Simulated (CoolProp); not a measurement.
A single-stage vapour-compression cycle with the fluid: evaporating at 223.15 K (dew point), condensing at 259.15 K (bubble point), superheat 0 K, subcooling 5 K, compressor efficiency 0.9, no pressure losses. The same conditions are run with several fluids, on thermodynamics alone (safety and materials aside).

The numbers come from the reference Helmholtz-energy equation of state of each fluid (propylene: Lemmon 2013; R507A: Lemmon 2003; R134a: Tillner-Roth 1994; R1123: Akasaka 2020; chlorine: Thol 2021; isobutene: Lemmon 2005) in CoolProp. Blends and air are pseudo-pure fits.

```
fluid      cooling COP  pressure ratio  discharge temperature (K)  refrigerating effect (kJ/kg)  volumetric capacity (kJ/m³)
---------  -----------  --------------  -------------------------  ----------------------------  ---------------------------
propylene         5.03      (withheld)                      282.3                    (withheld)                          792
R507A             4.95            4.53                      271.7                           159                          767
R134a             5.05            5.80                      277.8                           193                          318
R1123       (withheld)            4.02                      278.6                           176                         1430
chlorine          4.85      (withheld)                      341.5                           267                          488
isobutene         5.11            5.94                      276.2                           364                          143
```

Problem. Complete the blanks.

Solution. 
- propylene, pressure ratio: 4.13
- propylene, refrigerating effect (kJ/kg): 372
- R1123, cooling COP: 4.90
- chlorine, pressure ratio: 4.80
